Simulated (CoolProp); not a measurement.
CHF3 (R23) at 298.15 K and 2.51 MPa flows at 0.55 m/s in a round tube of 10 mm bore and 1.5 µm roughness, fully developed (64/Re and Nu = 3.66 if laminar; Colebrook and Gnielinski if turbulent). Each further row changes one setting.

Values from CoolProp's reference Helmholtz-energy equation of state, Penoncello 2003.

| case | Reynolds number | Darcy friction factor | pressure drop (Pa/m) | heat-transfer coefficient (W/(m² K)) | mass flow (kg/h) |
|---|---|---|---|---|---|
| as stated | 31900 | (withheld) | 32.5 | 158 | 14.2 |
| velocity 1.1 m/s | 63800 | (withheld) | 113 | 277 | 28.4 |
| diameter 20 mm | 63800 | (withheld) | (withheld) | 136 | 56.7 |

### Question
Complete the blanks.

### Answer

- as stated, Darcy friction factor: 0.0236
- velocity 1.1 m/s, Darcy friction factor: 0.0204
- diameter 20 mm, Darcy friction factor: 0.0201
- diameter 20 mm, pressure drop (Pa/m): 13.9

Viscosity comes from a separate model (Shan 2000). Thermal conductivity comes from a separate model (Shan 2000).
